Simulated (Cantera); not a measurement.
Source: NASA polynomial tables (part measured, part estimated), evaluated in Cantera. Values are per mole of reaction as written; species without (g) are pure solids or liquids, kept so even where they would boil at 1 bar.

2 NO2(g) + 4 B ⇌ 2 B2O2(g) + N2(g), with ΔH° = -980.4 kJ and ΔS° = 173.3 J/K at 300 K.

Problem. How far is the shortcut ΔG° ≈ ΔH°(300 K) − T·ΔS°(300 K) from the full temperature-dependent value at 498, 598, 698, 798, 898, 998, 1098, 1198, 1298 K?

Solution. 
```
T (K)  shortcut (kJ)  full (kJ)  difference (kJ)  difference in log10 K
-----  -------------  ---------  ---------------  ---------------------
498          -1066.7    -1067.6              0.9                  -0.09
598          -1084.1    -1085.6              1.5                  -0.13
698          -1101.4    -1103.5              2.1                  -0.16
798          -1118.7    -1121.2              2.5                  -0.16
898          -1136.1    -1138.8              2.7                  -0.16
998          -1153.4    -1156.1              2.7                  -0.14
1098         -1170.7    -1173.3              2.6                  -0.12
1198         -1188.1    -1190.4              2.3                  -0.10
1298         -1205.4    -1207.2              1.8                  -0.07
```
The shortcut ignores the heat-capacity change of the reaction.
